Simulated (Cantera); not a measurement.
Source: NASA polynomial tables (part measured, part estimated), evaluated in Cantera. Values are per mole of reaction as written; species without (g) are pure solids or liquids, kept so even where they would boil at 1 bar.

2 Ca + O₂(g) ⇌ 2 CaO

```json
[
 {"T (K)": "573", "ΔH° (kJ)": "?", "ΔS° (J/K)": "?", "ΔG° (kJ)": "?", "log10 K": "?"},
 {"T (K)": "673", "ΔH° (kJ)": "?", "ΔS° (J/K)": "?", "ΔG° (kJ)": "?", "log10 K": "?"},
 {"T (K)": "773", "ΔH° (kJ)": "?", "ΔS° (J/K)": "?", "ΔG° (kJ)": "?", "log10 K": "?"},
 {"T (K)": "873", "ΔH° (kJ)": "-1267.1", "ΔS° (J/K)": "-207.5", "ΔG° (kJ)": "-1086.0", "log10 K": "64.98"},
 {"T (K)": "973", "ΔH° (kJ)": "-1266.2", "ΔS° (J/K)": "-206.5", "ΔG° (kJ)": "-1065.3", "log10 K": "57.19"}
]
```

### Question
Complete the blanks.

### Answer

- 573, ΔH° (kJ): -1267.9
- 573, ΔS° (J/K): -208.5
- 573, ΔG° (kJ): -1148.4
- 573, log10 K: 104.69
- 673, ΔH° (kJ): -1267.2
- 673, ΔS° (J/K): -207.3
- 673, ΔG° (kJ): -1127.6
- 673, log10 K: 87.52
- 773, ΔH° (kJ): -1268.2
- 773, ΔS° (J/K): -208.8
- 773, ΔG° (kJ): -1106.8
- 773, log10 K: 74.79
